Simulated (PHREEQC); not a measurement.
Model water analysis in mg/kgw, 82 °C, pH 2, pe 8.3:

```csv
constituent,mg/kgw
Na,351
K,4.61
Ca,92.6
Mg,171
Cl,433
S(6) as SO4,2010
Mn(2),0.512
Ni,0.505
F,1.91
```

Valence states are taken as typed.

The numbers come from PHREEQC with the ion-association model, wateq4f.dat.

Give the saturation index SI = log(IAP/K) of Gypsum (CaSO4:2H2O), Fluorite (CaF2), Epsomite (MgSO4:7H2O), Halite (NaCl), before anything precipitates. Which could form?

Gypsum -1.03; Fluorite -4.27; Epsomite -3.60; Halite -5.62. All of them are undersaturated. (pH 2.00.)

Constants without temperature data keep their 25 °C values here.
